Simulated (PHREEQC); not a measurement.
Dissolve 0.14 mol/kgw TMAH and 0.00011 mol/kgw K3PO4 at 25 °C. Closed to the air; pH follows from the charge balance.

The numbers come from PHREEQC with the ion-association model, phreeqc.dat.

Each row changes one thing in this solution. No solid was allowed to form.

```json
[
 {"case": "as made", "pH": "13.01", "ionic strength (mol/kgw)": "0.141", "HPO4-2 (mol/kgw)": "4.78e-6"},
 {"case": "0.21 mol/kgw HBr added", "pH": "1.26", "ionic strength (mol/kgw)": "0.210", "HPO4-2 (mol/kgw)": "4.61e-11"},
 {"case": "TMAH from 0.14 to 0.154 mol/kgw", "pH": "13.05", "ionic strength (mol/kgw)": "?", "HPO4-2 (mol/kgw)": "?"},
 {"case": "diluted 2-fold with water", "pH": "12.74", "ionic strength (mol/kgw)": "0.0703", "HPO4-2 (mol/kgw)": "5.94e-6"},
 {"case": "TMAH left out", "pH": "10.02", "ionic strength (mol/kgw)": "0.000441", "HPO4-2 (mol/kgw)": "0.000109"}
]
```

Question: Complete the blanks.

Answer: 
- TMAH from 0.14 to 0.154 mol/kgw, ionic strength (mol/kgw): 0.155
- TMAH from 0.14 to 0.154 mol/kgw, HPO4-2 (mol/kgw): 4.18e-6

(CH3)4N+ isn't in the database: it is added as a free cation with an ion size of 4 Å.
